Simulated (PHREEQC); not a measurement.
Predominance of Ca at 25 °C: total Ca 9e-05 mol/kgw, in an inert sodium salt; pH is set by adding NaOH or an inert acid, and the ionic strength runs from 0.10 to 0.72 mol/kgw over the map. No CO2 enters from the air. The second axis is log10 of total P in mol/kgw; Ca is present as Ca, under 0.21 atm of O2. Solids allowed: Portlandite, Hydroxyapatite. Others were left out.  Each point names the form that holds most of the Ca.

Computed with PHREEQC (ion-association model, wateq4f.dat).

```
log total P | pH from 4 to 13 in steps of 0.75
  -1.2 | aaaacbbbbbbbb
 -1.53 | aaaaabbbbbbbb
 -1.87 | aaaaabbbbbbbb
  -2.2 | aaaaabbbbbbbb
 -2.53 | aaaaabbbbbbbb
 -2.87 | aaaaabbbbbbbb
  -3.2 | aaaaaabbbbbbb
 -3.53 | aaaaaabbbbbbb
 -3.87 | aaaaaabbbbbbb
  -4.2 | aaaaaaabbbbbb
 -4.53 | aaaaaaaabbbbb
 -4.87 | aaaaaaaaaaaaa
  -5.2 | aaaaaaaaaaaaa
```

Key: a = Ca+2, b = Hydroxyapatite (solid), c = CaHPO4 (aq).

Phases and species missing from the database can't appear, and slow reactions may keep a real system off this map. H3PO4, which wateq4f.dat lacks, is added to it with the constant of phreeqc.dat.
